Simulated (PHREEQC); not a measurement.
Part of a PHREEQC output (ion-association model, wateq4f.dat) (species under 1e-09 mol/kgw left out):

```
Initial solution 1.

-----------------------------Solution composition------------------------------

	Elements           Molality       Moles

	Cl                1.890e-01   1.890e-01
	F                 2.900e-04   2.900e-04
	Fe(3)             6.300e-02   6.300e-02
	Na                7.900e-04   7.900e-04
	S(6)              2.500e-04   2.500e-04

----------------------------Description of solution----------------------------

                                       pH  =   1.922      Charge balance
                                       pe  =   4.000
                        Activity of water  =   0.996
                 Ionic strength (mol/kgw)  =   2.715e-01
                       Mass of water (kg)  =   1.000e+00
                 Total alkalinity (eq/kg)  =  -1.260e-01
                       Temperature (°C)  =  25.00
                  Electrical balance (eq)  =   6.140e-12
 Percent error, 100*(Cat-|An|)/(Cat+|An|)  =   0.00
                               Iterations  =  15
                                  Total H  = 1.110430e+02
                                  Total O  = 5.552248e+01

----------------------------Distribution of species----------------------------

                                               Log       Log       Log    mole V
   Species          Molality    Activity  Molality  Activity     Gamma  cm³/mol

   H+              1.523e-02   1.197e-02    -1.817    -1.922    -0.105      0.00
   H2O             5.551e+01   9.961e-01     1.744    -0.002     0.000     18.07
Cl            1.890e-01
   Cl-             1.551e-01   1.068e-01    -0.810    -0.972    -0.162     (0)
   FeCl+2          2.513e-02   6.722e-03    -1.600    -2.172    -0.573     (0)
   FeCl2+          4.356e-03   3.205e-03    -2.361    -2.494    -0.133     (0)
   FeCl3           3.215e-05   3.422e-05    -4.493    -4.466     0.027     (0)
F             2.900e-04
   FeF+2           2.894e-04   7.739e-05    -3.539    -4.111    -0.573     (0)
   HF              3.950e-07   4.205e-07    -6.403    -6.376     0.027     (0)
   FeF2+           1.003e-07   7.215e-08    -6.999    -7.142    -0.143     (0)
   F-              3.434e-08   2.342e-08    -7.464    -7.630    -0.166     (0)
Fe(3)         6.300e-02
   FeCl+2          2.513e-02   6.722e-03    -1.600    -2.172    -0.573     (0)
   Fe+3            1.822e-02   2.085e-03    -1.739    -2.681    -0.941     (0)
   Fe2(OH)2+4      4.563e-03   3.377e-05    -2.341    -4.471    -2.131     (0)
   FeCl2+          4.356e-03   3.205e-03    -2.361    -2.494    -0.133     (0)
   FeOH+2          4.188e-03   1.120e-03    -2.378    -2.951    -0.573     (0)
   Fe3(OH)4+5      4.648e-04   2.177e-07    -3.333    -6.662    -3.329     (0)
   FeF+2           2.894e-04   7.739e-05    -3.539    -4.111    -0.573     (0)
   FeSO4+          1.998e-04   1.437e-04    -3.699    -3.843    -0.143     (0)
   Fe(OH)2+        4.241e-05   3.086e-05    -4.372    -4.511    -0.138     (0)
   FeCl3           3.215e-05   3.422e-05    -4.493    -4.466     0.027     (0)
   FeHSO4+2        1.570e-05   4.606e-06    -4.804    -5.337    -0.533     (0)
   FeF2+           1.003e-07   7.215e-08    -6.999    -7.142    -0.143     (0)
   Fe(SO4)2-       2.684e-08   1.975e-08    -7.571    -7.704    -0.133     (0)
Na            7.900e-04
   Na+             7.900e-04   5.757e-04    -3.102    -3.240    -0.137     (0)
   NaSO4-          2.492e-08   1.813e-08    -7.603    -7.742    -0.138     (0)
S(6)          2.500e-04
   FeSO4+          1.998e-04   1.437e-04    -3.699    -3.843    -0.143     (0)
   SO4-2           2.409e-05   6.284e-06    -4.618    -5.202    -0.584     (0)
   FeHSO4+2        1.570e-05   4.606e-06    -4.804    -5.337    -0.533     (0)
   HSO4-           1.034e-05   7.315e-06    -4.986    -5.136    -0.150     (0)
   Fe(SO4)2-       2.684e-08   1.975e-08    -7.571    -7.704    -0.133     (0)
   NaSO4-          2.492e-08   1.813e-08    -7.603    -7.742    -0.138     (0)

------------------------------Saturation indices-------------------------------

  Phase               SI** log IAP   log K(298 K,   1 atm)

  Fe(OH)2.7Cl.3     5.25      2.21   -3.04  Fe(OH)2.7Cl0.3
  Fe(OH)3(a)       -1.81      3.08    4.89  Fe(OH)3
  Goethite          4.08      3.08   -1.00  FeOOH
  H2(g)           -11.84    -14.99   -3.15  H2
  H2O(g)           -1.51     -0.00    1.51  H2O
  Halite           -5.79     -4.21    1.58  NaCl
  Hematite         10.17      6.16   -4.01  Fe2O3
  Jarosite-Na      -4.89    -10.17   -5.28  NaFe3(SO4)2(OH)6
  JarositeH        -3.46     -8.85   -5.39  (H3O)Fe3(SO4)2(OH)6
  Maghemite        -0.22      6.16    6.39  Fe2O3
  Mirabilite      -10.58    -11.70   -1.11  Na2SO4:10H2O
  O2(g)           -59.50    -62.40   -2.89  O2
  Thenardite      -11.50    -11.68   -0.18  Na2SO4

**For a gas, SI = log10(fugacity). Fugacity = pressure * phi / 1 atm.
  For ideal gases, phi = 1.
```

Problem. What share of the Fe does its main species hold, and what mean charge does dissolved Fe carry?

Solution. FeCl+2 holds 40 % of the Fe; over all its species the charge per Fe is 2.21.

No solid was allowed to form. Saturation is exceeded, for instance for Hematite (slow to form), Goethite (slow to form); the values hold only as long as no solid forms. Species that the database lacks are ignored. Fluoro complexes past AlF4- and FeF3 are missing from the database. Rows of some solids may be left out of the saturation table. The pe isn't typed and stays at its default of 4, so the indices of metals, sulfur and redox gases mean little.
